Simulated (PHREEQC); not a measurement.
Consider water at 20 °C with 0.0087 mol ZnSO4, 6.6e-05 mol CuCl2 and 0.1 mol SrBr2 per kg of water. It is in equilibrium with CO2 at log p = -2 (atm). Otherwise closed; pH follows from the charge balance.

Model: ion-association model, phreeqc.dat, run in PHREEQC.

Precipitation was switched off in this run.

Q: Order these Zn species by the share of Zn that they hold, largest first: Zn(SO4)2-2, ZnBr+, Zn+2, ZnSO4.

A: Zn+2 (94 %), ZnSO4 (4.8 %), ZnBr+ (1.1 %), Zn(SO4)2-2 (0.14 %)

The pH is 4.79 and the ionic strength 0.315 mol/kgw. The solution is supersaturated, for example in Celestite, so a real one may precipitate; this is no full list. Species that the database lacks are ignored.
